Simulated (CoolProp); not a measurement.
A single-stage vapour-compression cycle with the fluid: evaporating at 204.15 K (dew point), condensing at 272.15 K (bubble point), superheat 2 K, subcooling 0 K, compressor efficiency 0.65, no pressure losses. The same conditions are run with several fluids, on thermodynamics alone (safety and materials aside).

Model: reference Helmholtz-energy equation of state of each fluid (ethylene: Smukala 2000; R13: Platzer 1990; carbonyl sulfide: Lemmon 2006; nitrous oxide: Lemmon 2006; CHF3 (R23): Penoncello 2003; R1234yf: Lemmon 2022), in CoolProp. The equations of Platzer and Polt are older, rougher fits.

Task: Rank ethylene, R13, carbonyl sulfide, nitrous oxide, CHF3 (R23), R1234yf by cooling COP, highest first.

Result: carbonyl sulfide (1.46), R1234yf (1.40), nitrous oxide (1.27), CHF3 (R23) (1.23), R13 (1.19), ethylene (1.03)

| fluid | pressure ratio | discharge temperature (K) | refrigerating effect (kJ/kg) | volumetric capacity (kJ/m³) |
|---|---|---|---|---|
| ethylene | 7.45 | 363.3 | 214 | 2100 |
| R13 | 10.2 | 326.2 | 74.1 | 904 |
| carbonyl sulfide | 16.3 | 442.9 | 240 | 330 |
| nitrous oxide | 10.6 | 415.3 | 223 | 1730 |
| CHF3 (R23) | 11.9 | 368.8 | 132 | 1180 |
| R1234yf | 25.7 | 316.0 | 120 | 95.6 |
